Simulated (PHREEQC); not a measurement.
Predominance of As at 25 °C: total As 2e-05 mol/kgw, Cl 0.00077, in an inert sodium salt; pH is set by adding NaOH or an inert acid, and the ionic strength runs from 0.012 to 0.15 mol/kgw over the map. No CO2 enters from the air. The second axis is pe, inside the stability field of water, with full redox equilibrium. Only these solids could form: Arsenolite, As_native.  Each point names the form that holds most of the As.

The numbers come from PHREEQC with the ion-association model, wateq4f.dat.

Question: Which form predominates at each of these points? (1) pH 3, pe 2 (Eh 0.12 V); (2) pH 1, pe 10 (Eh 0.59 V); (3) pH 6, pe -1 (Eh -0.06 V); (4) pH 9, pe 2 (Eh 0.12 V); (5) pH 5, pe 8 (Eh 0.47 V); (6) pH 13, pe 5 (Eh 0.30 V); (7) pH 1, pe 12 (Eh 0.71 V).

Answer: (1) H3AsO3 (aq); (2) H3AsO4 (aq); (3) H3AsO3 (aq); (4) HAsO4-2; (5) H2AsO4-; (6) AsO4-3; (7) H3AsO4 (aq).

Phases and species missing from the database can't appear, and slow reactions may keep a real system off this map.  Bromine and chlorine redox is not in the database.
